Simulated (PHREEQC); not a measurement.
Part of a PHREEQC output (ion-association model, phreeqc.dat) (species under 1e-09 mol/kgw left out):

```
Initial solution 1.

-----------------------------Solution composition------------------------------

	Elements           Molality       Moles

	Cl                3.300e-05   3.300e-05
	F                 8.665e-02   8.665e-02
	K                 2.900e-04   2.900e-04
	N(-3)             1.120e-03   1.120e-03
	Si                5.600e-04   5.600e-04

----------------------------Description of solution----------------------------

                                       pH  =   2.269      Charge balance
                                       pe  =   4.000
    Specific Conductance (µS/cm,  67°C)  = 4771
                        Density (g/cm³)  =   0.98012
                               Volume (L)  =   1.02209
                        Activity of water  =   0.998
                 Ionic strength (mol/kgw)  =   7.853e-03
                       Mass of water (kg)  =   1.000e+00
                 Total alkalinity (eq/kg)  =  -8.527e-02
                       Temperature (°C)  =  67.00
                  Electrical balance (eq)  =  -1.674e-12
 Percent error, 100*(Cat-|An|)/(Cat+|An|)  =  -0.00
                               Iterations  =  12
                                  Total H  = 1.110999e+02
                                  Total O  = 5.550622e+01

----------------------------Distribution of species----------------------------

                                               Log       Log       Log    mole V
   Species          Molality    Activity  Molality  Activity     Gamma  cm³/mol

   H+              5.883e-03   5.381e-03    -2.230    -2.269    -0.039      0.00
   H2O             5.551e+01   9.985e-01     1.744    -0.001     0.000     18.39
Cl            3.300e-05
   Cl-             3.300e-05   2.981e-05    -4.481    -4.526    -0.044     17.94
F             8.665e-02
   HF              7.562e-02   7.576e-02    -1.121    -1.121     0.001     13.69
   F-              4.609e-03   4.161e-03    -2.336    -2.381    -0.044     -1.98
   HF2-            1.530e-03   1.383e-03    -2.815    -2.859    -0.044     22.61
   SiF6-2          5.600e-04   3.777e-04    -3.252    -3.423    -0.171     42.96
K             2.900e-04
   K+              2.900e-04   2.618e-04    -3.538    -3.582    -0.044      9.88
N(-3)         1.120e-03
   NH4+            1.120e-03   1.008e-03    -2.951    -2.997    -0.046     18.22
   NH3             1.415e-09   1.417e-09    -8.849    -8.849     0.001     24.69
Si            5.600e-04
   SiF6-2          5.600e-04   3.777e-04    -3.252    -3.423    -0.171     42.96
   H4SiO4          1.687e-09   1.690e-09    -8.773    -8.772     0.001     49.80

------------------------------Saturation indices-------------------------------

  Phase               SI** log IAP   log K(340 K,   1 atm)

  Chalcedony       -5.65     -8.77   -3.12  SiO2
  H2(g)           -12.71    -15.85   -3.14  H2
  H2O(g)           -0.57     -0.00    0.57  H2O
  NH3(g)           -9.90     -8.85    1.05  NH3
  O2(g)           -45.72    -48.81   -3.08  O2
  Quartz           -5.33     -8.77   -3.44  SiO2
  SiO2(a)          -6.36     -8.77   -2.41  SiO2
  Sylvite          -9.19     -8.11    1.08  KCl

**For a gas, SI = log10(fugacity). Fugacity = pressure * phi / 1 atm.
  For ideal gases, phi = 1.
```

Task: What share of the F does its main species hold, and what mean charge does dissolved F carry?

Result: HF holds 87 % of the F; over all its species the charge per F is -0.08.

Precipitation was switched off in this run. Away from 25 °C the constants follow the database's enthalpies or fits; those with neither stay at their 25 °C values. SiF6-2 is the database's only silicon fluoride. Rows of some solids may be left out of the saturation table. The pe isn't typed and stays at its default of 4, so the indices of metals, sulfur and redox gases mean little. The printed conductance leaves out ions that have no diffusion coefficient in the database. Solids whose constants lack an enthalpy keep their 25 °C log K in the table.
